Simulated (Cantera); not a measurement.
Feed: 1 mol CHF3, 0.08 mol H2, a varied amount of Si, equilibrated at 0.00290 bar.

Points: T (K) = 798, 998, 1198, 1398, 1598, 1798, 1998, 2198, 2398, 2598, 2798, 2998, 3198, 3398; n(Si) (mol) = 0.033, 0.044, 0.059, 0.079, 0.11, 0.14, 0.19, 0.26, 0.34, 0.46, 0.62, 0.83.

Cantera's Mixture.equilibrate('TP', solver="vcs", rtol=1e-11, max_steps=5000) on the NASA tables stopped like this:

```
ERROR: FAILURE its = 5001!

*******************************************************************************
CanteraError thrown by MultiPhase::equilibrate:
VCS solver failed. Return code: -1
*******************************************************************************
```

Question: What got this run through?

Answer: This is not unique; one that fits is The failure is numerical, not chemical. The same input converged with solver="gibbs", rtol=1e-10, max_steps=50000, and the result passed a check of the equilibrium conditions:
```
    798      0.033  C(gr)
    798      0.044  C(gr)
    798      0.059  C(gr)
    798      0.079  C(gr)
    798       0.11  C(gr)
    798       0.14  C(gr)
    798       0.19  C(gr)
    798       0.26  C(gr)
    798       0.34  C(gr)
    798       0.46  C(gr)
    798       0.62  C(gr)
    798       0.83  C(gr) + SiC(b)
    998      0.033  C(gr)
    998      0.044  C(gr)
    998      0.059  C(gr)
    998      0.079  C(gr)
    998       0.11  C(gr)
    998       0.14  C(gr)
    998       0.19  C(gr)
    998       0.26  C(gr)
    998       0.34  C(gr)
    998       0.46  C(gr)
    998       0.62  C(gr)
    998       0.83  C(gr) + SiC(b)
   1198      0.033  C(gr)
   1198      0.044  C(gr)
   1198      0.059  C(gr)
   1198      0.079  C(gr)
   1198       0.11  C(gr)
   1198       0.14  C(gr)
   1198       0.19  C(gr)
   1198       0.26  C(gr)
   1198       0.34  C(gr)
   1198       0.46  C(gr)
   1198       0.62  C(gr)
   1198       0.83  C(gr) + SiC(b)
   1398      0.033  C(gr)
   1398      0.044  C(gr)
   1398      0.059  C(gr)
   1398      0.079  C(gr)
   1398       0.11  C(gr)
   1398       0.14  C(gr)
   1398       0.19  C(gr)
   1398       0.26  C(gr)
   1398       0.34  C(gr)
   1398       0.46  C(gr)
   1398       0.62  C(gr)
   1398       0.83  C(gr) + SiC(b)
   1598      0.033  C(gr)
   1598      0.044  C(gr)
   1598      0.059  C(gr)
   1598      0.079  C(gr)
   1598       0.11  C(gr)
   1598       0.14  C(gr)
   1598       0.19  C(gr)
   1598       0.26  C(gr)
   1598       0.34  C(gr)
   1598       0.46  C(gr)
   1598       0.62  C(gr)
   1598       0.83  C(gr) + SiC(b)
   1798      0.033  C(gr)
   1798      0.044  C(gr)
   1798      0.059  C(gr)
   1798      0.079  C(gr)
   1798       0.11  C(gr)
   1798       0.14  C(gr)
   1798       0.19  C(gr)
   1798       0.26  C(gr)
   1798       0.34  C(gr)
   1798       0.46  C(gr)
   1798       0.62  C(gr)
   1798       0.83  C(gr)
   1998      0.033  C(gr)
   1998      0.044  C(gr)
   1998      0.059  C(gr)
   1998      0.079  C(gr)
   1998       0.11  C(gr)
   1998       0.14  C(gr)
   1998       0.19  C(gr)
   1998       0.26  C(gr)
   1998       0.34  C(gr)
   1998       0.46  C(gr)
   1998       0.62  C(gr)
   1998       0.83  C(gr)
   2198      0.033  C(gr)
   2198      0.044  C(gr)
   2198      0.059  C(gr)
   2198      0.079  C(gr)
   2198       0.11  C(gr)
   2198       0.14  C(gr)
   2198       0.19  C(gr)
   2198       0.26  C(gr)
   2198       0.34  C(gr)
   2198       0.46  C(gr)
   2198       0.62  C(gr)
   2198       0.83  C(gr)
   2398      0.033  C(gr)
   2398      0.044  C(gr)
   2398      0.059  C(gr)
   2398      0.079  C(gr)
   2398       0.11  C(gr)
   2398       0.14  C(gr)
   2398       0.19  C(gr)
   2398       0.26  C(gr)
   2398       0.34  C(gr)
   2398       0.46  C(gr)
   2398       0.62  C(gr)
   2398       0.83  C(gr)
   2598      0.033  C(gr)
   2598      0.044  C(gr)
   2598      0.059  C(gr)
   2598      0.079  C(gr)
   2598       0.11  C(gr)
   2598       0.14  C(gr)
   2598       0.19  C(gr)
   2598       0.26  C(gr)
   2598       0.34  C(gr)
   2598       0.46  C(gr)
   2598       0.62  C(gr)
   2598       0.83  C(gr)
   2798      0.033  C(gr)
   2798      0.044  C(gr)
   2798      0.059  C(gr)
   2798      0.079  C(gr)
   2798       0.11  C(gr)
   2798       0.14  C(gr)
   2798       0.19  C(gr)
   2798       0.26  C(gr)
   2798       0.34  C(gr)
   2798       0.46  C(gr)
   2798       0.62  C(gr)
   2798       0.83  C(gr)
   2998      0.033  gas only
   2998      0.044  gas only
   2998      0.059  gas only
   2998      0.079  gas only
   2998       0.11  gas only
   2998       0.14  gas only
   2998       0.19  gas only
   2998       0.26  gas only
   2998       0.34  gas only
   2998       0.46  gas only
   2998       0.62  gas only
   2998       0.83  gas only
   3198      0.033  gas only
   3198      0.044  gas only
   3198      0.059  gas only
   3198      0.079  gas only
   3198       0.11  gas only
   3198       0.14  gas only
   3198       0.19  gas only
   3198       0.26  gas only
   3198       0.34  gas only
   3198       0.46  gas only
   3198       0.62  gas only
   3198       0.83  gas only
   3398      0.033  gas only
   3398      0.044  gas only
   3398      0.059  gas only
   3398      0.079  gas only
   3398       0.11  gas only
   3398       0.14  gas only
   3398       0.19  gas only
   3398       0.26  gas only
   3398       0.34  gas only
   3398       0.46  gas only
   3398       0.62  gas only
   3398       0.83  gas only
```

The gas is ideal and each condensed phase is pure. The tables' values for SiF2, SiF3 are old estimates.
